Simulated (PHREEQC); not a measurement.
Part of a PHREEQC output (ion-association model, phreeqc.dat) (species under 1e-09 mol/kgw left out):

```
Initial solution 1.

-----------------------------Solution composition------------------------------

	Elements           Molality       Moles

	F                 2.400e-01   2.400e-01
	Na                1.900e-01   1.900e-01

----------------------------Description of solution----------------------------

                                       pH  =   3.692      Charge balance
                                       pe  =   4.000
    Specific Conductance (µS/cm,  20°C)  = 12793
                        Density (g/cm³)  =   1.00670
                               Volume (L)  =   1.00227
                        Activity of water  =   0.993
                 Ionic strength (mol/kgw)  =   1.814e-01
                       Mass of water (kg)  =   1.000e+00
                 Total alkalinity (eq/kg)  =  -5.000e-02
                       Temperature (°C)  =  20.00
                  Electrical balance (eq)  =  -4.952e-14
 Percent error, 100*(Cat-|An|)/(Cat+|An|)  =  -0.00
                               Iterations  =   8
                                  Total H  = 1.110624e+02
                                  Total O  = 5.550622e+01

----------------------------Distribution of species----------------------------

                                               Log       Log       Log    mole V
   Species          Molality    Activity  Molality  Activity     Gamma  cm³/mol

   H+              2.530e-04   2.031e-04    -3.597    -3.692    -0.095      0.00
   H2O             5.551e+01   9.932e-01     1.744    -0.003     0.000     18.05
F             2.400e-01
   F-              1.629e-01   1.167e-01    -0.788    -0.933    -0.145     -1.03
   HF              3.119e-02   3.252e-02    -1.506    -1.488     0.018     12.26
   HF2-            1.856e-02   1.397e-02    -1.731    -1.855    -0.124     22.16
   NaF             8.806e-03   9.182e-03    -2.055    -2.037     0.018      7.06
Na            1.900e-01
   Na+             1.812e-01   1.367e-01    -0.742    -0.864    -0.122     -1.22
   NaF             8.806e-03   9.182e-03    -2.055    -2.037     0.018      7.06

------------------------------Saturation indices-------------------------------

  Phase               SI** log IAP   log K(293 K,   1 atm)

  H2(g)           -15.42    -18.51   -3.09  H2
  H2O(g)           -1.64     -0.00    1.63  H2O
  O2(g)           -54.15    -57.00   -2.85  O2

**For a gas, SI = log10(fugacity). Fugacity = pressure * phi / 1 atm.
  For ideal gases, phi = 1.
```

Q: What share of the F does its main species hold, and what mean charge does dissolved F carry?

A: F- holds 68 % of the F; over all its species the charge per F is -0.76.

This is a speciation only: nothing precipitates in the calculation. Rows of some solids may be left out of the saturation table. The pe isn't typed and stays at its default of 4, so the indices of metals, sulfur and redox gases mean little. The printed conductance leaves out ions that have no diffusion coefficient in the database.
